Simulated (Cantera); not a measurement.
# CHF3 + H2 (fluorocarbon and chlorocarbon gases)

Feed: 1 mol CHF3, 0.088 mol H2, at 2348 K and 2.50 mbar.

Equilibrium computed with Cantera from the NASA thermochemical tables; the gas is ideal and each condensed phase is pure. Candidate condensed phases: C, C6H6, C7H8, C8H18; 95 gas species. Gases not in the tables: C2F6 and larger saturated fluorocarbons. Equilibrium is a limit: real reactors are often held back by kinetics, nucleation or transport.

```json
{
 "x(HF)": "0.451",
 "x(F)": "0.398",
 "x(CF2)": "0.139",
 "x(CF)": "0.00788",
 "x(CF4)": "0.00295",
 "x(CF3)": "0.00121",
 "x(H)": "9.48e-5",
 "x(C3)": "1.59e-5",
 "x(C2F2)": "7.38e-6",
 "n(C(graphite))": "0.605 mol",
 "gas_amount": "2.608 mol"
}
```
